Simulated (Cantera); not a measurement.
Cantera with NASA thermochemical tables; ideal gases at 1 bar, condensed phases pure. Values are per mole of reaction as written; species without (g) are pure solids or liquids, kept so even where they would boil at 1 bar.

S₂(g) + 2 Ni₃S₂ → 6 NiS

| T (K) | ΔH° (kJ) | ΔS° (J/K) | ΔG° (kJ) | log10 K |
|---|---|---|---|---|
| 1725 | -145.0 | -136.2 | 90.0 | -2.72 |
| 1775 | (withheld) | (withheld) | (withheld) | (withheld) |
| 1825 | -141.3 | -134.1 | 103.5 | -2.96 |
| 1875 | -139.4 | -133.1 | 110.2 | -3.07 |
| 1925 | -137.5 | -132.1 | 116.8 | -3.17 |
| 1975 | -135.7 | -131.2 | 123.4 | -3.26 |
| 2025 | -133.8 | -130.2 | 129.9 | -3.35 |
| 2075 | -132.0 | -129.3 | 136.4 | -3.43 |
| 2125 | -130.1 | -128.5 | 142.8 | -3.51 |
| 2175 | (withheld) | (withheld) | (withheld) | (withheld) |

### Question
Fill in the missing entries.

### Answer

- 1775, ΔH° (kJ): -143.1
- 1775, ΔS° (J/K): -135.1
- 1775, ΔG° (kJ): 96.7
- 1775, log10 K: -2.85
- 2175, ΔH° (kJ): -128.3
- 2175, ΔS° (J/K): -127.6
- 2175, ΔG° (kJ): 149.2
- 2175, log10 K: -3.58
